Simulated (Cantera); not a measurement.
Cantera run:

```python
import numpy as np
import cantera as ct

gas_names = """
    C CN CO CO2 C2 CCN CNC C2N2 C2O C3 C3O2 C4 C4N2 C5 N NCO NO NO2 NO3 N2 N2O O O2 O3 Si SiC SiC2 SiN
    SiO SiO2 Si2 Si2C Si2N Si3
""".split()
cond_names = """
    C(gr) Si(cr) Si(L) SiC(b) SiO2(Lqz) SiO2(hqz) SiO2(L) Si2N2O(s) Si3N4(a)
""".split()


# ... load() reads the species with a 1 bar reference pressure and builds the phases ...
atoms = {
    'Si3N4': {'Si': 3, 'N': 4},
    'CO2': {'C': 1, 'O': 2},
    'N2': {'N': 2},
}
top_T = {'C(gr)': 4500, 'SiC(b)': 3050, 'Si2N2O(s)': 2100, 'Si3N4(a)': 2400}  # K; cautious upper limits of use, not melting points


# ... equilibrate(T, P, feed) seeds the gas with the atoms and calls Mixture.equilibrate('TP', solver="vcs", rtol=1e-11, max_steps=5000) ...
results = []
P = 100000  # Pa
for T in [1123, 1223, 1323, 1423, 1523, 1623, 1723, 1823, 1923, 2023, 2123]:
    for m in [0.23, 0.29, 0.37, 0.46, 0.58, 0.73, 0.92, 1.2, 1.5, 1.8, 2.3, 2.9, 3.7]:
        feed = {'Si3N4': 1, 'CO2': m, 'N2': 220}  # mol
        mix = equilibrate(T, P, feed)
        results.append((T, P, feed, dict(zip(mix.species_names, mix.species_moles))))

for T, P, feed, n in results:
    print(f"{T:7g} {feed['CO2']:10.4g}  " + (" + ".join(c for c in cond_names if n.get(c, 0) > 1e-12) or "gas only"))
```

Result:

```
   1123       0.23  C(gr) + Si2N2O(s) + Si3N4(a)
   1123       0.29  C(gr) + Si2N2O(s) + Si3N4(a)
   1123       0.37  C(gr) + Si2N2O(s) + Si3N4(a)
   1123       0.46  C(gr) + Si2N2O(s) + Si3N4(a)
   1123       0.58  C(gr) + Si2N2O(s) + Si3N4(a)
   1123       0.73  C(gr) + Si2N2O(s) + Si3N4(a)
   1123       0.92  C(gr) + Si2N2O(s)
   1123        1.2  C(gr) + SiO2(hqz) + Si2N2O(s)
   1123        1.5  C(gr) + SiO2(hqz) + Si2N2O(s)
   1123        1.8  C(gr) + SiO2(hqz) + Si2N2O(s)
   1123        2.3  C(gr) + SiO2(hqz) + Si2N2O(s)
   1123        2.9  C(gr) + SiO2(hqz) + Si2N2O(s)
   1123        3.7  C(gr) + SiO2(hqz)
   1223       0.23  C(gr) + Si2N2O(s) + Si3N4(a)
   1223       0.29  C(gr) + Si2N2O(s) + Si3N4(a)
   1223       0.37  C(gr) + Si2N2O(s) + Si3N4(a)
   1223       0.46  C(gr) + Si2N2O(s) + Si3N4(a)
   1223       0.58  C(gr) + Si2N2O(s) + Si3N4(a)
   1223       0.73  C(gr) + Si2N2O(s) + Si3N4(a)
   1223       0.92  C(gr) + Si2N2O(s)
   1223        1.2  C(gr) + Si2N2O(s)
   1223        1.5  C(gr) + Si2N2O(s)
   1223        1.8  SiO2(hqz) + Si2N2O(s)
   1223        2.3  SiO2(hqz) + Si2N2O(s)
   1223        2.9  SiO2(hqz) + Si2N2O(s)
   1223        3.7  SiO2(hqz) + Si2N2O(s)
   1323       0.23  C(gr) + Si2N2O(s) + Si3N4(a)
   1323       0.29  C(gr) + Si2N2O(s) + Si3N4(a)
   1323       0.37  C(gr) + Si2N2O(s) + Si3N4(a)
   1323       0.46  C(gr) + Si2N2O(s) + Si3N4(a)
   1323       0.58  C(gr) + Si2N2O(s) + Si3N4(a)
   1323       0.73  C(gr) + Si2N2O(s) + Si3N4(a)
   1323       0.92  C(gr) + Si2N2O(s)
   1323        1.2  C(gr) + Si2N2O(s)
   1323        1.5  C(gr) + Si2N2O(s)
   1323        1.8  SiO2(hqz) + Si2N2O(s)
   1323        2.3  SiO2(hqz) + Si2N2O(s)
   1323        2.9  SiO2(hqz) + Si2N2O(s)
   1323        3.7  SiO2(hqz) + Si2N2O(s)
   1423       0.23  C(gr) + Si2N2O(s) + Si3N4(a)
   1423       0.29  C(gr) + Si2N2O(s) + Si3N4(a)
   1423       0.37  C(gr) + Si2N2O(s) + Si3N4(a)
   1423       0.46  C(gr) + Si2N2O(s) + Si3N4(a)
   1423       0.58  C(gr) + Si2N2O(s) + Si3N4(a)
   1423       0.73  C(gr) + Si2N2O(s) + Si3N4(a)
   1423       0.92  C(gr) + Si2N2O(s)
   1423        1.2  C(gr) + Si2N2O(s)
   1423        1.5  C(gr) + Si2N2O(s)
   1423        1.8  SiO2(hqz) + Si2N2O(s)
   1423        2.3  SiO2(hqz) + Si2N2O(s)
   1423        2.9  SiO2(hqz) + Si2N2O(s)
   1423        3.7  SiO2(hqz) + Si2N2O(s)
   1523       0.23  C(gr) + Si2N2O(s) + Si3N4(a)
   1523       0.29  C(gr) + Si2N2O(s) + Si3N4(a)
   1523       0.37  C(gr) + Si2N2O(s) + Si3N4(a)
   1523       0.46  C(gr) + Si2N2O(s) + Si3N4(a)
   1523       0.58  C(gr) + Si2N2O(s) + Si3N4(a)
   1523       0.73  C(gr) + Si2N2O(s) + Si3N4(a)
   1523       0.92  C(gr) + Si2N2O(s)
   1523        1.2  C(gr) + Si2N2O(s)
   1523        1.5  C(gr) + Si2N2O(s)
   1523        1.8  SiO2(hqz) + Si2N2O(s)
   1523        2.3  SiO2(hqz) + Si2N2O(s)
   1523        2.9  SiO2(hqz) + Si2N2O(s)
   1523        3.7  SiO2(hqz) + Si2N2O(s)
   1623       0.23  C(gr) + Si2N2O(s) + Si3N4(a)
   1623       0.29  C(gr) + Si2N2O(s) + Si3N4(a)
   1623       0.37  C(gr) + Si2N2O(s) + Si3N4(a)
   1623       0.46  C(gr) + Si2N2O(s) + Si3N4(a)
   1623       0.58  C(gr) + Si2N2O(s) + Si3N4(a)
   1623       0.73  C(gr) + Si2N2O(s) + Si3N4(a)
   1623       0.92  C(gr) + Si2N2O(s)
   1623        1.2  C(gr) + Si2N2O(s)
   1623        1.5  C(gr) + Si2N2O(s)
   1623        1.8  SiO2(hqz) + Si2N2O(s)
   1623        2.3  SiO2(hqz) + Si2N2O(s)
   1623        2.9  SiO2(hqz) + Si2N2O(s)
   1623        3.7  SiO2(hqz) + Si2N2O(s)
   1723       0.23  Si2N2O(s) + Si3N4(a)
   1723       0.29  Si2N2O(s) + Si3N4(a)
   1723       0.37  Si2N2O(s) + Si3N4(a)
   1723       0.46  Si2N2O(s) + Si3N4(a)
   1723       0.58  SiC(b) + Si2N2O(s) + Si3N4(a)
   1723       0.73  SiC(b) + Si2N2O(s) + Si3N4(a)
   1723       0.92  SiC(b) + Si2N2O(s) + Si3N4(a)
   1723        1.2  C(gr) + Si2N2O(s)
   1723        1.5  C(gr) + Si2N2O(s)
   1723        1.8  SiO2(L) + Si2N2O(s)
   1723        2.3  SiO2(L) + Si2N2O(s)
   1723        2.9  SiO2(L) + Si2N2O(s)
   1723        3.7  SiO2(L) + Si2N2O(s)
   1823       0.23  Si2N2O(s) + Si3N4(a)
   1823       0.29  Si2N2O(s) + Si3N4(a)
   1823       0.37  Si2N2O(s) + Si3N4(a)
   1823       0.46  Si2N2O(s) + Si3N4(a)
   1823       0.58  Si2N2O(s) + Si3N4(a)
   1823       0.73  Si2N2O(s) + Si3N4(a)
   1823       0.92  Si2N2O(s) + Si3N4(a)
   1823        1.2  SiC(b) + Si2N2O(s)
   1823        1.5  SiC(b) + Si2N2O(s)
   1823        1.8  SiO2(L) + Si2N2O(s)
   1823        2.3  SiO2(L) + Si2N2O(s)
   1823        2.9  SiO2(L) + Si2N2O(s)
   1823        3.7  SiO2(L) + Si2N2O(s)
   1923       0.23  Si2N2O(s) + Si3N4(a)
   1923       0.29  Si2N2O(s) + Si3N4(a)
   1923       0.37  Si2N2O(s) + Si3N4(a)
   1923       0.46  Si2N2O(s) + Si3N4(a)
   1923       0.58  Si2N2O(s) + Si3N4(a)
   1923       0.73  Si2N2O(s) + Si3N4(a)
   1923       0.92  Si2N2O(s) + Si3N4(a)
   1923        1.2  Si2N2O(s) + Si3N4(a)
   1923        1.5  Si2N2O(s) + Si3N4(a)
   1923        1.8  Si2N2O(s)
   1923        2.3  Si2N2O(s)
   1923        2.9  Si2N2O(s)
   1923        3.7  SiO2(L)
   2023       0.23  Si3N4(a)
   2023       0.29  Si3N4(a)
   2023       0.37  Si3N4(a)
   2023       0.46  Si3N4(a)
   2023       0.58  Si3N4(a)
   2023       0.73  Si3N4(a)
   2023       0.92  Si3N4(a)
   2023        1.2  Si2N2O(s) + Si3N4(a)
   2023        1.5  Si2N2O(s) + Si3N4(a)
   2023        1.8  Si2N2O(s) + Si3N4(a)
   2023        2.3  Si2N2O(s)
   2023        2.9  Si2N2O(s)
   2023        3.7  SiO2(L)
   2123       0.23  SiC(b) + Si3N4(a)
   2123       0.29  SiC(b) + Si3N4(a)
   2123       0.37  SiC(b) + Si3N4(a)
   2123       0.46  SiC(b) + Si3N4(a)
   2123       0.58  SiC(b) + Si3N4(a)
   2123       0.73  SiC(b) + Si3N4(a)
   2123       0.92  SiC(b) + Si3N4(a)
   2123        1.2  SiC(b) + Si3N4(a)
   2123        1.5  SiC(b) + Si3N4(a)
   2123        1.8  SiC(b) + Si3N4(a)
   2123        2.3  SiC(b) + Si3N4(a)
   2123        2.9  SiC(b)
   2123        3.7  SiO2(L)
```

Cantera equilibrium calculation (NASA polynomials, part measured and part estimated; ideal gas, pure solids and liquids). Mutual solubility and eutectic melting of coexisting phases are not modelled. The tables hold silica as quartz up to 1696 K and as liquid above; real silica turns to tridymite and cristobalite and melts near 1996 K.
